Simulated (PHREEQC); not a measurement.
PHREEQC input (ion-association model, phreeqc.dat):

```
SOLUTION 1
  temp 25
  units mmol/kgw
  pH 7 charge
  F 26.96
  Si 0.16
  B 0.24
  N(5) 0.077
END
```

Output:

```
Initial solution 1.

-----------------------------Solution composition------------------------------

	Elements           Molality       Moles

	B                 2.400e-04   2.400e-04
	F                 2.696e-02   2.696e-02
	N(5)              7.700e-05   7.700e-05
	Si                1.600e-04   1.600e-04

----------------------------Description of solution----------------------------

                                       pH  =   2.376      Charge balance
                                       pe  =   4.000
    Specific Conductance (µS/cm,  25°C)  = 1686
                        Density (g/cm³)  =   0.99732
                               Volume (L)  =   1.00324
                        Activity of water  =   0.999
                 Ionic strength (mol/kgw)  =   4.656e-03
                       Mass of water (kg)  =   1.000e+00
                 Total alkalinity (eq/kg)  =  -2.704e-02
                       Temperature (°C)  =  25.00
                  Electrical balance (eq)  =  -9.188e-14
 Percent error, 100*(Cat-|An|)/(Cat+|An|)  =  -0.00
                               Iterations  =   9
                                  Total H  = 1.110381e+02
                                  Total O  = 5.550645e+01

----------------------------Distribution of species----------------------------

                                               Log       Log       Log    mole V
   Species          Molality    Activity  Molality  Activity     Gamma  cm³/mol

   H+              4.496e-03   4.206e-03    -2.347    -2.376    -0.029      0.00
   OH-             2.591e-12   2.405e-12   -11.587   -11.619    -0.032     -4.07
   H2O             5.551e+01   9.995e-01     1.744    -0.000     0.000     18.07
B             2.400e-04
   BF4-            2.355e-04   2.188e-04    -3.628    -3.660    -0.032     (0)
   BF3OH-          4.141e-06   3.848e-06    -5.383    -5.415    -0.032     (0)
   BF2(OH)2-       2.706e-07   2.514e-07    -6.568    -6.600    -0.032     (0)
   H3BO3           1.272e-07   1.273e-07    -6.896    -6.895     0.000     39.23
   BF(OH)3-        1.809e-10   1.681e-10    -9.743    -9.774    -0.032     (0)
   H2BO3-          1.875e-14   1.742e-14   -13.727   -13.759    -0.032     (0)
F             2.696e-02
   HF              2.090e-02   2.092e-02    -1.680    -1.679     0.000     12.50
   F-              3.573e-03   3.317e-03    -2.447    -2.479    -0.032     -1.28
   HF2-            2.865e-04   2.663e-04    -3.543    -3.575    -0.032     22.10
   BF4-            2.355e-04   2.188e-04    -3.628    -3.660    -0.032     (0)
   SiF6-2          1.600e-04   1.199e-04    -3.796    -3.921    -0.125     42.71
   BF3OH-          4.141e-06   3.848e-06    -5.383    -5.415    -0.032     (0)
   BF2(OH)2-       2.706e-07   2.514e-07    -6.568    -6.600    -0.032     (0)
   BF(OH)3-        1.809e-10   1.681e-10    -9.743    -9.774    -0.032     (0)
H(0)          2.502e-16
   H2              1.251e-16   1.252e-16   -15.903   -15.902     0.000     28.61
N(5)          7.700e-05
   NO3-            7.700e-05   7.143e-05    -4.114    -4.146    -0.033     29.52
O(0)          0.000e+00
   O2              0.000e+00   0.000e+00   -60.576   -60.576     0.000     30.40
Si            1.600e-04
   SiF6-2          1.600e-04   1.199e-04    -3.796    -3.921    -0.125     42.71
   H4SiO4          1.896e-10   1.898e-10    -9.722    -9.722     0.000     52.08
   H3SiO4-         7.161e-18   6.653e-18   -17.145   -17.177    -0.032     28.01
   H2SiO4-2        1.432e-28   1.076e-28   -27.844   -27.968    -0.124     (0)

------------------------------Saturation indices-------------------------------

  Phase               SI** log IAP   log K(298 K,   1 atm)

  Chalcedony       -6.17     -9.72   -3.55  SiO2
  H2(g)           -12.80    -15.90   -3.10  H2
  H2O(g)           -1.50     -0.00    1.50  H2O
  O2(g)           -57.68    -60.58   -2.89  O2
  Quartz           -5.74     -9.72   -3.98  SiO2
  SiO2(a)          -7.01     -9.72   -2.71  SiO2

**For a gas, SI = log10(fugacity). Fugacity = pressure * phi / 1 atm.
  For ideal gases, phi = 1.
```

This is a speciation only: nothing precipitates in the calculation. SiF6-2 is the database's only silicon fluoride. Real BF4- forms and hydrolyses slowly; the run takes it at equilibrium. Rows of some solids may be left out of the saturation table. The pe isn't typed and stays at its default of 4, so the indices of metals, sulfur and redox gases mean little. The printed conductance leaves out ions that have no diffusion coefficient in the database.
